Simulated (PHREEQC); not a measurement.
**Silver or lead bath: an equilibrium model**

Make-up at 25 °C: 0.0091 mol/kgw Ag2SO4 and 0.042 mol/kgw Na2SO4. Closed to the air; pH follows from the charge balance.

The numbers come from PHREEQC with the ion-association model, wateq4f.dat.

Question: Give the saturation index SI = log(IAP/K) of Ag2O (Ag2O), Mirabilite (Na2SO4:10H2O), before anything precipitates. Which could form?

Answer: Ag2O -2.40; Mirabilite -3.19. All of them are undersaturated. (pH 7.05.)
